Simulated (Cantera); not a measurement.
Input (Python, Cantera) and output of one run.

```python
import numpy as np
import cantera as ct

gas_names = [...]  # 123 gases of nasa_gas.yaml made of C, H, O, Si
cond_names = """
    C(gr) C6H6(L) C7H8(L) C8H18(L),n-octa H2O(s) H2O(L) Si(cr) Si(L) SiC(b) SiO2(Lqz) SiO2(hqz) SiO2(L)
""".split()


# ... load() reads the species with a 1 bar reference pressure and builds the phases ...
atoms = {
    'SiC': {'Si': 1, 'C': 1},
    'O2': {'O': 2},
    'H2': {'H': 2},
}
top_T = {'C(gr)': 4500, 'SiC(b)': 3050}  # K; cautious upper limits of use, not melting points


# ... equilibrate(T, P, feed) seeds the gas with the atoms and calls Mixture.equilibrate('TP', solver="vcs", rtol=1e-11, max_steps=5000) ...
results = []
P = 170000  # Pa
for T in [1198, 1298, 1398, 1498, 1598, 1698, 1798, 1898, 1998, 2098]:
    for m in [1.5, 2, 2.6, 3.2, 3.7, 4.3, 4.8, 5.4, 5.9, 6.5, 7, 7.6]:
        feed = {'SiC': 1, 'O2': 0.026, 'H2': m}  # mol
        mix = equilibrate(T, P, feed)
        results.append((T, P, feed, dict(zip(mix.species_names, mix.species_moles))))

for T, P, feed, n in results:
    print(f"{T:7g} {feed['H2']:10.4g}  " + (" + ".join(c for c in cond_names if n.get(c, 0) > 1e-12) or "gas only"))
```

Result:

```
   1198        1.5  SiC(b) + SiO2(hqz)
   1198          2  SiC(b) + SiO2(hqz)
   1198        2.6  SiC(b) + SiO2(hqz)
   1198        3.2  SiC(b) + SiO2(hqz)
   1198        3.7  SiC(b) + SiO2(hqz)
   1198        4.3  SiC(b) + SiO2(hqz)
   1198        4.8  SiC(b) + SiO2(hqz)
   1198        5.4  SiC(b) + SiO2(hqz)
   1198        5.9  SiC(b) + SiO2(hqz)
   1198        6.5  SiC(b) + SiO2(hqz)
   1198          7  SiC(b) + SiO2(hqz)
   1198        7.6  SiC(b) + SiO2(hqz)
   1298        1.5  C(gr) + SiC(b) + SiO2(hqz)
   1298          2  SiC(b) + SiO2(hqz)
   1298        2.6  SiC(b) + SiO2(hqz)
   1298        3.2  SiC(b) + SiO2(hqz)
   1298        3.7  SiC(b) + SiO2(hqz)
   1298        4.3  SiC(b) + SiO2(hqz)
   1298        4.8  SiC(b) + SiO2(hqz)
   1298        5.4  SiC(b) + SiO2(hqz)
   1298        5.9  SiC(b) + SiO2(hqz)
   1298        6.5  SiC(b) + SiO2(hqz)
   1298          7  SiC(b) + SiO2(hqz)
   1298        7.6  SiC(b) + SiO2(hqz)
   1398        1.5  C(gr) + SiC(b) + SiO2(hqz)
   1398          2  C(gr) + SiC(b) + SiO2(hqz)
   1398        2.6  SiC(b) + SiO2(hqz)
   1398        3.2  SiC(b) + SiO2(hqz)
   1398        3.7  SiC(b) + SiO2(hqz)
   1398        4.3  SiC(b) + SiO2(hqz)
   1398        4.8  SiC(b) + SiO2(hqz)
   1398        5.4  SiC(b) + SiO2(hqz)
   1398        5.9  SiC(b) + SiO2(hqz)
   1398        6.5  SiC(b) + SiO2(hqz)
   1398          7  SiC(b) + SiO2(hqz)
   1398        7.6  SiC(b) + SiO2(hqz)
   1498        1.5  SiC(b) + SiO2(hqz)
   1498          2  SiC(b) + SiO2(hqz)
   1498        2.6  SiC(b) + SiO2(hqz)
   1498        3.2  SiC(b) + SiO2(hqz)
   1498        3.7  SiC(b) + SiO2(hqz)
   1498        4.3  SiC(b) + SiO2(hqz)
   1498        4.8  SiC(b) + SiO2(hqz)
   1498        5.4  SiC(b) + SiO2(hqz)
   1498        5.9  SiC(b) + SiO2(hqz)
   1498        6.5  SiC(b) + SiO2(hqz)
   1498          7  SiC(b) + SiO2(hqz)
   1498        7.6  SiC(b) + SiO2(hqz)
   1598        1.5  SiC(b) + SiO2(hqz)
   1598          2  SiC(b) + SiO2(hqz)
   1598        2.6  SiC(b) + SiO2(hqz)
   1598        3.2  SiC(b) + SiO2(hqz)
   1598        3.7  SiC(b) + SiO2(hqz)
   1598        4.3  SiC(b) + SiO2(hqz)
   1598        4.8  SiC(b) + SiO2(hqz)
   1598        5.4  SiC(b) + SiO2(hqz)
   1598        5.9  SiC(b) + SiO2(hqz)
   1598        6.5  SiC(b) + SiO2(hqz)
   1598          7  SiC(b) + SiO2(hqz)
   1598        7.6  SiC(b) + SiO2(hqz)
   1698        1.5  SiC(b) + SiO2(L)
   1698          2  SiC(b) + SiO2(L)
   1698        2.6  SiC(b) + SiO2(L)
   1698        3.2  SiC(b) + SiO2(L)
   1698        3.7  SiC(b) + SiO2(L)
   1698        4.3  SiC(b) + SiO2(L)
   1698        4.8  SiC(b) + SiO2(L)
   1698        5.4  SiC(b) + SiO2(L)
   1698        5.9  SiC(b) + SiO2(L)
   1698        6.5  SiC(b) + SiO2(L)
   1698          7  SiC(b) + SiO2(L)
   1698        7.6  SiC(b)
   1798        1.5  SiC(b) + SiO2(L)
   1798          2  SiC(b)
   1798        2.6  SiC(b)
   1798        3.2  SiC(b)
   1798        3.7  SiC(b)
   1798        4.3  SiC(b)
   1798        4.8  SiC(b)
   1798        5.4  SiC(b)
   1798        5.9  SiC(b)
   1798        6.5  SiC(b)
   1798          7  SiC(b)
   1798        7.6  SiC(b)
   1898        1.5  SiC(b)
   1898          2  SiC(b)
   1898        2.6  SiC(b)
   1898        3.2  SiC(b)
   1898        3.7  SiC(b)
   1898        4.3  SiC(b)
   1898        4.8  SiC(b)
   1898        5.4  SiC(b)
   1898        5.9  SiC(b)
   1898        6.5  SiC(b)
   1898          7  SiC(b)
   1898        7.6  SiC(b)
   1998        1.5  SiC(b)
   1998          2  SiC(b)
   1998        2.6  SiC(b)
   1998        3.2  SiC(b)
   1998        3.7  SiC(b)
   1998        4.3  SiC(b)
   1998        4.8  SiC(b)
   1998        5.4  SiC(b)
   1998        5.9  SiC(b)
   1998        6.5  SiC(b)
   1998          7  SiC(b)
   1998        7.6  SiC(b)
   2098        1.5  SiC(b)
   2098          2  SiC(b)
   2098        2.6  SiC(b)
   2098        3.2  SiC(b)
   2098        3.7  SiC(b)
   2098        4.3  SiC(b)
   2098        4.8  SiC(b)
   2098        5.4  SiC(b)
   2098        5.9  SiC(b)
   2098        6.5  SiC(b)
   2098          7  SiC(b)
   2098        7.6  SiC(b)
```

Equilibrium computed with Cantera from the NASA thermochemical tables; the gas is ideal and each condensed phase is pure. Mutual solubility and eutectic melting of coexisting phases are not modelled. The tables hold silica as quartz up to 1696 K and as liquid above; real silica turns to tridymite and cristobalite and melts near 1996 K.
